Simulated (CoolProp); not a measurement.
The fluid at 463.02 K and 20.7 MPa is throttled through a valve to 2.43 MPa with no heat exchange. The same conditions are run with several fluids, on thermodynamics alone (safety and materials aside).

Values from CoolProp's reference Helmholtz-energy equation of state of each fluid (n-heptane: Span 2003; acetone: Lemmon 2006; dodecamethylcyclohexasiloxane (D6): Colonna 2008; benzene: Thol 2012; dodecamethylpentasiloxane (MD3M): Thol 2019).

```json
[
 {"fluid": "n-heptane", "temperature change (K)": "+1.9", "final density (kg/m³)": "517"},
 {"fluid": "acetone", "temperature change (K)": "-3.2", "final density (kg/m³)": "550"},
 {"fluid": "dodecamethylcyclohexasiloxane (D6)", "temperature change (K)": "+5.4", "final density (kg/m³)": "788"},
 {"fluid": "benzene", "temperature change (K)": "+2.0", "final density (kg/m³)": "675"},
 {"fluid": "dodecamethylpentasiloxane (MD3M)", "temperature change (K)": "+5.5", "final density (kg/m³)": "707"}
]
```
